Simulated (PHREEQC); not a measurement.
PHREEQC input (ion-association model, phreeqc.dat):

```
SOLUTION 1
  temp 25
  units mol/kgw
  pH 7 charge
  S(6) 0.218
  N(5) 0.042
  K 0.042
  Cu(2) 0.078
END
```

Output (species under 1e-12 mol/kgw left out):

```
Initial solution 1.

-----------------------------Solution composition------------------------------

	Elements           Molality       Moles

	Cu(2)             7.800e-02   7.800e-02
	K                 4.200e-02   4.200e-02
	N(5)              4.200e-02   4.200e-02
	S(6)              2.180e-01   2.180e-01

----------------------------Description of solution----------------------------

                                       pH  =   0.977      Charge balance
                                       pe  =   4.000
    Specific Conductance (µS/cm,  25°C)  = 51794
                        Density (g/cm³)  =   1.01987
                               Volume (L)  =   1.01035
                        Activity of water  =   0.992
                 Ionic strength (mol/kgw)  =   3.735e-01
                       Mass of water (kg)  =   1.000e+00
                 Total alkalinity (eq/kg)  =  -2.800e-01
                       Temperature (°C)  =  25.00
                  Electrical balance (eq)  =   1.527e-16
 Percent error, 100*(Cat-|An|)/(Cat+|An|)  =   0.00
                               Iterations  =  11
                                  Total H  = 1.112924e+02
                                  Total O  = 5.650422e+01

----------------------------Distribution of species----------------------------

                                               Log       Log       Log    mole V
   Species          Molality    Activity  Molality  Activity     Gamma  cm³/mol

   H+              1.360e-01   1.053e-01    -0.866    -0.977    -0.111      0.00
   H2O             5.551e+01   9.917e-01     1.744    -0.004     0.000     18.07
Cu(2)         7.800e-02
   Cu+2            5.120e-02   1.392e-02    -1.291    -1.856    -0.566    -25.55
   CuSO4           2.680e-02   2.920e-02    -1.572    -1.535     0.037     13.09
   CuOH+           1.952e-09   1.311e-09    -8.710    -8.882    -0.173     (0)
   Cu2(OH)2+2      2.639e-12   7.521e-13   -11.578   -12.124    -0.545     (0)
K             4.200e-02
   K+              3.934e-02   2.614e-02    -1.405    -1.583    -0.177      9.48
   KSO4-           2.663e-03   1.887e-03    -2.575    -2.724    -0.150     34.65
N(5)          4.200e-02
   NO3-            4.200e-02   2.684e-02    -1.377    -1.571    -0.195     30.07
S(6)          2.180e-01
   HSO4-           1.440e-01   1.052e-01    -0.842    -0.978    -0.136     40.79
   SO4-2           4.455e-02   1.027e-02    -1.351    -1.988    -0.637     16.70
   CuSO4           2.680e-02   2.920e-02    -1.572    -1.535     0.037     13.09
   KSO4-           2.663e-03   1.887e-03    -2.575    -2.724    -0.150     34.65

------------------------------Saturation indices-------------------------------

  Phase               SI** log IAP   log K(298 K,   1 atm)

  H2(g)           -10.00    -13.10   -3.10  H2
  H2O(g)           -1.51     -0.00    1.50  H2O
  O2(g)           -63.28    -66.18   -2.89  O2

**For a gas, SI = log10(fugacity). Fugacity = pressure * phi / 1 atm.
  For ideal gases, phi = 1.
```

No solid was allowed to form. Rows of some solids may be left out of the saturation table. The pe isn't typed and stays at its default of 4, so the indices of metals, sulfur and redox gases mean little.
